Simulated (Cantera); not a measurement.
Feed: 1 mol CHF₃, 1.3 mol HCl, 0.097 mol H₂, at 13000 Pa.

These are equilibrium values from Cantera (NASA tables, ideal gas, pure condensed phases), not measurements of a reactor. Candidate condensed phases: C, C₆H₆, C₇H₈, C₈H₁₈; 118 gas species. Gases not in the tables: C₂F₆ and larger saturated fluorocarbons. The numbers say what is thermodynamically allowed, not how fast it happens. All values below are at 2202 °C.

Base state: HF 0.597, Cl 0.303, F 0.0458, CF₂ 0.0370, HCl 0.0109, CF₄ 0.00260, CF 0.00138, Cl₂ 0.00116 (mole fractions); condensed: C(graphite).

What changes in the equilibrium state with this change: HCl from 1.3 to 2.2 mol?


```json
[
 {"species": "HF", "before": "0.597", "after": "0.570"},
 {"species": "Cl", "before": "0.303", "after": "0.338"},
 {"species": "HCl", "before": "0.0109", "after": "0.0830"},
 {"species": "F", "before": "0.0458", "after": "0.00640"},
 {"species": "CF₂", "before": "0.0370", "after": "0.000722"},
 {"species": "CF₄", "before": "0.00260", "after": "9.88e-7"},
 {"species": "CF₃", "before": "0.000737", "after": "2.01e-6"},
 {"species": "CClF₃", "before": "2.87e-5", "after": "8.71e-8"},
 {"species": "H₂", "before": "2.53e-6", "after": "0.000118"},
 {"species": "CF", "before": "0.00138", "after": "0.000193"},
 {"species": "C(graphite), mol", "before": "0.828", "after": "0.995"}
]
```
